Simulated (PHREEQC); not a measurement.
PHREEQC input (ion-association model, phreeqc.dat):

```
SOLUTION 1
  temp 30
  units mol/kgw
  pH 7 charge
  S(6) 0.051
  B 0.23
END
```

Output (species under 1e-10 mol/kgw left out):

```
Initial solution 1.

-----------------------------Solution composition------------------------------

	Elements           Molality       Moles

	B                 2.300e-01   2.300e-01
	S(6)              5.100e-02   5.100e-02

----------------------------Description of solution----------------------------

                                       pH  =   1.273      Charge balance
                                       pe  =   4.000
    Specific Conductance (µS/cm,  30°C)  = 24612
                        Density (g/cm³)  =   1.00392
                               Volume (L)  =   1.01524
                        Activity of water  =   0.994
                 Ionic strength (mol/kgw)  =   7.688e-02
                       Mass of water (kg)  =   1.000e+00
                 Total alkalinity (eq/kg)  =  -1.020e-01
                       Temperature (°C)  =  30.00
                  Electrical balance (eq)  =  -1.556e-13
 Percent error, 100*(Cat-|An|)/(Cat+|An|)  =  -0.00
                               Iterations  =   9
                                  Total H  = 1.118044e+02
                                  Total O  = 5.640022e+01

----------------------------Distribution of species----------------------------

                                               Log       Log       Log    mole V
   Species          Molality    Activity  Molality  Activity     Gamma  cm³/mol

   H+              6.394e-02   5.339e-02    -1.194    -1.273    -0.078      0.00
   H2O             5.551e+01   9.941e-01     1.744    -0.003     0.000     18.09
B             2.300e-01
   H3BO3           2.300e-01   2.341e-01    -0.638    -0.631     0.008     39.59
   H2BO3-          3.473e-09   2.760e-09    -8.459    -8.559    -0.100     (0)
S(6)          5.100e-02
   HSO4-           3.806e-02   3.024e-02    -1.420    -1.519    -0.100     40.81
   SO4-2           1.294e-02   5.213e-03    -1.888    -2.283    -0.395     16.04

------------------------------Saturation indices-------------------------------

  Phase               SI** log IAP   log K(303 K,   1 atm)

  H2(g)           -10.60    -13.72   -3.11  H2
  H2O(g)           -1.38     -0.00    1.38  H2O
  O2(g)           -60.44    -63.37   -2.93  O2

**For a gas, SI = log10(fugacity). Fugacity = pressure * phi / 1 atm.
  For ideal gases, phi = 1.
```

This is a speciation only: nothing precipitates in the calculation. Rows of some solids may be left out of the saturation table. The pe isn't typed and stays at its default of 4, so the indices of metals, sulfur and redox gases mean little.
